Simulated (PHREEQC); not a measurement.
TMAH is added in steps, without added water, to 1 kg of water holding 0.16 mol/kgw MgCl2 and 6.2e-06 mol/kgw CO2, at 25 °C. O2 is buffered at 0.21 atm. CO2 from the air is kept out. Nothing may precipitate in this run.

Base run: PHREEQC, ion-association model, wateq4f.dat. Each further column changes one thing. The table gives CO2 (mol/kgw).

```tsv
TMAH added (mol)	base	diluted 5-fold with water	temperature from 25 to 30 °C	CO2 from 6.2e-06 to 5.58e-06 mol/kgw	solids may form
0	3.88e-6	6.01e-7	3.84e-6	3.41e-6	3.88e-6
0.009833	3.61e-12	1.70e-13	6.89e-12	3.25e-12	2.12e-9
0.01967	8.61e-13	3.42e-14	1.65e-12	7.75e-13	2.12e-9
0.0295	3.61e-13	1.22e-14	6.91e-13	3.25e-13	2.11e-9
0.03933	1.90e-13	0	3.64e-13	1.71e-13	2.11e-9
0.04917	1.14e-13	0	2.17e-13	1.02e-13	2.10e-9
0.059	7.33e-14	0	1.40e-13	6.59e-14	2.09e-9
```

In at least one series the solution becomes supersaturated in solids that the run did not let form, among them Brucite. (CH3)4N+ isn't in the database: it is added as a free cation with an ion size of 4 Å. Solids allowed in the column 'solids may form': Brucite, Magnesite.
